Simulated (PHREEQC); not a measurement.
## Sulfide liquor: speciation

Consider water at 25 °C with 0.96 mmol/kgw NaHS and 120 mmol/kgw MgCl2. Closed to the air; pH follows from the charge balance.

Computed with PHREEQC (ion-association model, wateq4f.dat).

Question: Give the saturation index SI = log(IAP/K) of Halite (NaCl), Brucite (Mg(OH)2), before anything precipitates. Which could form?

Answer: Halite -5.54; Brucite -1.88. All of them are undersaturated. (pH 8.20.)
